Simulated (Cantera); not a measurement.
Cantera run:

```python
import numpy as np
import cantera as ct

gas_names = """
    O2 CL2
""".split()
cond_names = """
    Ca(L) CaCL2(L) CaO(s)
""".split()


# ... load() reads the species with a 1 bar reference pressure and builds the phases ...
species = {s.name: s for s in load("nasa_gas.yaml", gas_names) + load("nasa_condensed.yaml", cond_names)}
T = 1825
g = {n: (s.thermo.h(T) - T * s.thermo.s(T)) / (ct.gas_constant * T * np.log(10)) for n, s in species.items()}
valid = cond_names  # the entries whose range holds T


def stable(la, lb):
    # potentials (over RT ln 10) of the two non-metals from log10 p(O2) and log10 p(CL2) in bar
    mu = {}
    mu["O"] = (g["O2"] + la) / 2
    mu["Cl"] = (g["CL2"] + lb) / 2
    cost = {}
    for n in valid:
        c = species[n].composition
        cost[n] = (g[n] - sum(c.get(e, 0) * m for e, m in mu.items())) / c["Ca"]
    return min(cost, key=cost.get)


results = []
for lb in [0, -0.8, -1.5, -2.2, -3, -3.8, -4.5, -5.2, -6, -6.8, -7.5, -8.2, -9]:
    row = [stable(la, lb) for la in [-17, -15.7, -14.4, -13.1, -11.9, -10.6, -9.3, -8, -6.7, -5.4, -4.1, -2.9, -1.6, -0.3, 1]]
    results.append(row)
    print(f"{lb:6.1f}  " + " ".join(f"{valid.index(n):x}" for n in row))
print("key: " + ", ".join(f"{i:x} {n}" for i, n in enumerate(valid)))
```

Result:

```
   0.0  1 1 1 1 1 1 1 1 1 1 1 1 1 1 1
  -0.8  1 1 1 1 1 1 1 1 1 1 1 1 1 1 1
  -1.5  1 1 1 1 1 1 1 1 1 1 1 1 1 1 1
  -2.2  1 1 1 1 1 1 1 1 1 1 1 1 1 1 1
  -3.0  1 1 1 1 1 1 1 1 1 1 1 1 1 1 2
  -3.8  1 1 1 1 1 1 1 1 1 1 1 1 2 2 2
  -4.5  1 1 1 1 1 1 1 1 1 1 1 2 2 2 2
  -5.2  1 1 1 1 1 1 1 1 1 1 2 2 2 2 2
  -6.0  1 1 1 1 1 1 1 1 1 2 2 2 2 2 2
  -6.8  1 1 1 1 1 1 1 1 2 2 2 2 2 2 2
  -7.5  1 1 1 1 1 1 1 2 2 2 2 2 2 2 2
  -8.2  1 1 1 1 1 1 2 2 2 2 2 2 2 2 2
  -9.0  1 1 1 1 2 2 2 2 2 2 2 2 2 2 2
key: 0 Ca(L), 1 CaCL2(L), 2 CaO(s)
```

Cantera with NASA thermochemical tables; ideal gases at 1 bar, condensed phases pure. Not in the tables: oxide halides.
